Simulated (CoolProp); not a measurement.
100 sccm (0 °C, 1 atm) of nitrogen bubbles through liquid acetone at 280.7 K and leaves saturated at a total pressure of 0.0581 MPa (ideal gas phase). Each further row changes one setting.

The numbers come from the reference Helmholtz-energy equation of state, Lemmon 2006 in CoolProp. It is a short technical equation, of lower accuracy than the large ones.

```
case                      vapour pressure (kPa)  mole fraction of vapour  delivery (mg/min)  delivery (sccm)  change of delivery for a bath 1 K warmer (%)
------------------------  ---------------------  -----------------------  -----------------  ---------------  --------------------------------------------
as stated                                  13.7                      ___               80.0              ___                                           6.7
bath temperature 285.7 K                    ___                    0.301                111             43.0                                           ___
total pressure 0.116 MPa                   13.7                    0.118               34.7              ___                                           ___
```

Problem. Fill in the missing entries.

Solution. 
- as stated, mole fraction of vapour: 0.236
- as stated, delivery (sccm): 30.9
- bath temperature 285.7 K, vapour pressure (kPa): 17.5
- bath temperature 285.7 K, change of delivery for a bath 1 K warmer (%): 7.1
- total pressure 0.116 MPa, delivery (sccm): 13.4
- total pressure 0.116 MPa, change of delivery for a bath 1 K warmer (%): 5.8
